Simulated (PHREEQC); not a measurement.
Part of a PHREEQC output (ion-association model, wateq4f.dat) (species under 1e-09 mol/kgw left out):

```
Initial solution 1.

-----------------------------Solution composition------------------------------

	Elements           Molality       Moles

	Cl                5.410e-02   5.410e-02
	Cu(2)             4.600e-03   4.600e-03
	K                 9.800e-05   9.800e-05
	S(6)              4.600e-03   4.600e-03

----------------------------Description of solution----------------------------

                                       pH  =   1.364      Charge balance
                                       pe  =   4.000
                        Activity of water  =   0.998
                 Ionic strength (mol/kgw)  =   6.557e-02
                       Mass of water (kg)  =   1.000e+00
                 Total alkalinity (eq/kg)  =  -5.400e-02
                       Temperature (°C)  =  15.00
                  Electrical balance (eq)  =   8.337e-15
 Percent error, 100*(Cat-|An|)/(Cat+|An|)  =   0.00
                               Iterations  =   9
                                  Total H  = 1.110664e+02
                                  Total O  = 5.552462e+01

----------------------------Distribution of species----------------------------

                                               Log       Log       Log    mole V
   Species          Molality    Activity  Molality  Activity     Gamma  cm³/mol

   H+              5.118e-02   4.324e-02    -1.291    -1.364    -0.073      0.00
   H2O             5.551e+01   9.981e-01     1.744    -0.001     0.000     18.03
Cl            5.410e-02
   Cl-             5.393e-02   4.300e-02    -1.268    -1.367    -0.098     (0)
   CuCl+           1.660e-04   1.330e-04    -3.780    -3.876    -0.096     (0)
   CuCl2           2.705e-06   2.746e-06    -5.568    -5.561     0.007     (0)
Cu(2)         4.600e-03
   Cu+2            4.193e-03   1.908e-03    -2.377    -2.720    -0.342     (0)
   CuSO4           2.380e-04   2.416e-04    -3.623    -3.617     0.007     (0)
   CuCl+           1.660e-04   1.330e-04    -3.780    -3.876    -0.096     (0)
   CuCl2           2.705e-06   2.746e-06    -5.568    -5.561     0.007     (0)
K             9.800e-05
   K+              9.763e-05   7.784e-05    -4.010    -4.109    -0.098     (0)
   KSO4-           3.730e-07   3.042e-07    -6.428    -6.517    -0.088     (0)
S(6)          4.600e-03
   HSO4-           2.818e-03   2.273e-03    -2.550    -2.643    -0.093     (0)
   SO4-2           1.544e-03   6.664e-04    -2.811    -3.176    -0.365     (0)
   CuSO4           2.380e-04   2.416e-04    -3.623    -3.617     0.007     (0)
   KSO4-           3.730e-07   3.042e-07    -6.428    -6.517    -0.088     (0)

------------------------------Saturation indices-------------------------------

  Phase               SI** log IAP   log K(288 K,   1 atm)

  Antlerite       -14.17     -5.88    8.29  Cu3(OH)4SO4
  Atacamite       -10.53     -2.72    7.82  Cu2(OH)3Cl
  Brochantite     -21.21     -5.87   15.34  Cu4(OH)6SO4
  Chalcanthite     -3.22     -5.90   -2.68  CuSO4:5H2O
  Cu(OH)2          -9.02      0.01    9.03  Cu(OH)2
  CuOCuSO4        -18.32     -5.89   12.43  CuO:CuSO4
  CuSO4            -9.37     -5.90    3.47  CuSO4
  H2(g)           -10.73    -13.83   -3.11  H2
  H2O(g)           -1.78     -0.00    1.78  H2O
  Langite         -23.67     -5.88   17.80  Cu4(OH)6SO4:H2O
  Melanothallite   -9.50     -5.45    4.04  CuCl2
  O2(g)           -65.24    -68.05   -2.81  O2
  Tenorite         -8.00      0.01    8.01  CuO

**For a gas, SI = log10(fugacity). Fugacity = pressure * phi / 1 atm.
  For ideal gases, phi = 1.
```

Q: What share of the S does its main species hold, and what mean charge does dissolved S carry?

A: HSO4- holds 61 % of the S; over all its species the charge per S is -1.28.

This is a speciation only: nothing precipitates in the calculation. Rows of some solids may be left out of the saturation table. The pe isn't typed and stays at its default of 4, so the indices of metals, sulfur and redox gases mean little. Solids whose constants lack an enthalpy keep their 25 °C log K in the table.
